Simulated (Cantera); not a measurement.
A closed system holds: 1 mol Fe2O3, a varied amount of SO2, 2.6 mol N2, at 750 Torr.

Method: chemical equilibrium by Gibbs-energy minimisation in Cantera with the NASA 1993 tables (ideal gas, pure condensed phases). Candidate condensed phases: Fe, FeO, FeS, FeSO4, FeS2, Fe2O3, Fe2(SO4)3, Fe3O4, S; 19 gas species. Mutual solubility and eutectic melting of coexisting phases are not modelled. Rates play no part.

What condenses at these points (T in K, n(SO2) in mol): (1400, 0.19); (1600, 1.2); (1150, 0.32); (1050, 0.24); (1000, 0.24); (1400, 0.24)?


| T (K) | n(SO2) in mol | condensed phases | Fe condensed (%) |
|---|---|---|---|
| 1400 | 0.19 | Fe2O3 + Fe3O4 | 100.0 |
| 1600 | 1.2 | Fe3O4 | 100.0 |
| 1150 | 0.32 | Fe2O3 | 100.0 |
| 1050 | 0.24 | Fe2O3 | 100.0 |
| 1000 | 0.24 | Fe2O3 | 100.0 |
| 1400 | 0.24 | Fe2O3 + Fe3O4 | 100.0 |
